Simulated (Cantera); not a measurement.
Cantera run:

```python
import numpy as np
import cantera as ct

gas_names = """
    C CCL CCLF3 CCL2 CCL2F2 CCL3 CCL3F CCL4 CF CF2 CF3 CF4 CH CHCL CHCLF2 CHCL2F CHCL3 CHF3 CH2 CH2CLF
    CH2CL2 CH2F2 CH3 CH3CL CH3F CH4 C2 C2CL2 C2CL4 C2CL6 C2F2 C2F4 C2H C2HCL C2HF C2H2,acetylene
    C2H2,vinylidene C2H3,vinyl C2H4 C2H5 C2H6 C3 C3H3,propargyl C3H4,allene C3H4,propyne C3H4,cyclo-
    C3H5,allyl C3H6,propylene C3H6,cyclo- C3H7,n-propyl C3H7,i-propyl C3H8 C4 C4H2 C4H4,1,3-cyclo-
    C4H6,butadiene C4H6,2-butyne C4H6,cyclo- C4H8,1-butene C4H8,cis2-buten C4H8,tr2-butene
    C4H8,isobutene C4H8,cyclo- C4H9,n-butyl C4H9,i-butyl C4H9,s-butyl C4H9,t-butyl C4H10,isobutane
    C4H10,n-butane C5 C5H6,1,3cyclo- C5H8,cyclo- C5H10,1-pentene C5H10,cyclo- C5H11,pentyl
    C5H11,t-pentyl C5H12,n-pentane C5H12,i-pentane CH3C(CH3)2CH3 C6H2 C6H5,phenyl C6H6 C6H10,cyclo-
    C6H12,1-hexene C6H12,cyclo- C6H13,n-hexyl C7H7,benzyl C7H8 C7H14,1-heptene C7H15,n-heptyl
    C7H16,n-heptane C8H8,styrene C8H10,ethylbenz C8H16,1-octene C8H17,n-octyl C8H18,isooctane
    C8H18,n-octane C9H19,n-nonyl C10H8,naphthale C10H21,n-decyl C12H9,o-bipheny C12H10,bipheny CL CLF
    CLF3 CL2 F F2 H HCL HF H2 H2F2 H3F3 H4F4 H5F5 H6F6 H7F7
""".split()
cond_names = """
    C(gr) C6H6(L) C7H8(L) C8H18(L),n-octa
""".split()


def load(file, names, dense=False):
    # The tables refer to 1 bar. Condensed volumes are neglected.
    table = {s.name: s for s in ct.Species.list_from_file(file)}
    out = []
    for n in names:
        d = dict(table[n].input_data)
        d["thermo"] = dict(d["thermo"], **{"reference-pressure": 1e5})
        if dense:
            d["equation-of-state"] = {"model": "constant-volume", "density": "1e6 g/cm^3"}
        out.append(ct.Species.from_dict(d))
    return out


gas = ct.Solution(thermo="ideal-gas", species=load("nasa_gas.yaml", gas_names))
cond = {s.name: ct.Solution(thermo="fixed-stoichiometry", species=[s], name=s.name)
        for s in load("nasa_condensed.yaml", cond_names, dense=True)}
atoms = {
    'CH2F2': {'C': 1, 'H': 2, 'F': 2},
    'HCl': {'H': 1, 'CL': 1},
}
top_T = {'C(gr)': 4500}  # K; cautious upper limits of use, not melting points


def equilibrate(T, P, feed):
    n = {}
    for name, mol in feed.items():
        for a, k in atoms[name].items():
            n[a] = n.get(a, 0.0) + k * mol
    gas.TPX = T, P, n
    mass = sum(n.values()) * gas.mean_molecular_weight
    gas.equilibrate("TP")
    valid = [c for c in cond.values() if c.min_temp <= T <= top_T.get(c.name, c.max_temp)]
    mix = ct.Mixture([(gas, mass / gas.mean_molecular_weight)] + [(c, 0.0) for c in valid])
    mix.T, mix.P = T, P
    mix.equilibrate("TP", solver="vcs", rtol=1e-11, max_steps=5000)
    return mix


results = []
feed = {'CH2F2': 1, 'HCl': 0.43}  # mol
T = 2900  # K
P = 71  # Pa
mix = equilibrate(T, P, feed)
results.append((T, P, feed, dict(zip(mix.species_names, mix.species_moles))))
print(gas.report(threshold=1e-05))
for i in range(1, mix.n_phases):
    print(f"{mix.phase(i).name:16s} {mix.phase_moles(i):12.5e} mol")
```

It prints:

```
       temperature   2900 K
          pressure   71 Pa
           density   5.2575e-05 kg/m^3
  mean mol. weight   17.855 kg/kmol
   phase of matter   gas

                          1 kg             1 kmol
                     ---------------   ---------------
          enthalpy        7.5754e+06        1.3526e+08  J
   internal energy         6.225e+06        1.1115e+08  J
           entropy             16611        2.9659e+05  J/K
    Gibbs function       -4.0597e+07       -7.2485e+08  J
 heat capacity c_p            1665.5             29737  J/K
 heat capacity c_v            1199.8             21423  J/K

                      mass frac. Y      mole frac. X     chem. pot. / RT
                     ---------------   ---------------   ---------------
                 C           0.01403          0.020856           -3.8623
                CF          0.017867          0.010288           -32.476
               CF2        0.00031113        0.00011109           -61.089
                CH        1.2733e-05        1.7462e-05           -20.682
                C2          0.011935          0.008871           -7.7247
               C2H         0.0014886         0.0010619           -24.544
    C2H2,acetylene        0.00014298        9.8047e-05           -41.363
                C3           0.14058          0.069658           -11.587
                C4        0.00036878        0.00013705           -15.449
                C5         0.0019169         0.0005699           -19.312
                CL           0.22074           0.11118           -27.974
                 F           0.15008           0.14104           -28.613
                 H          0.014368            0.2545           -16.819
               HCL         0.0045298         0.0022184           -44.793
                HF            0.4212            0.3759           -45.432
                H2        0.00039302         0.0034808           -33.638
     [ +102 minor]         3.316e-05        1.2537e-05

C(gr)             0.00000e+00 mol
```

These are equilibrium values from Cantera (NASA tables, ideal gas, pure condensed phases), not measurements of a reactor.
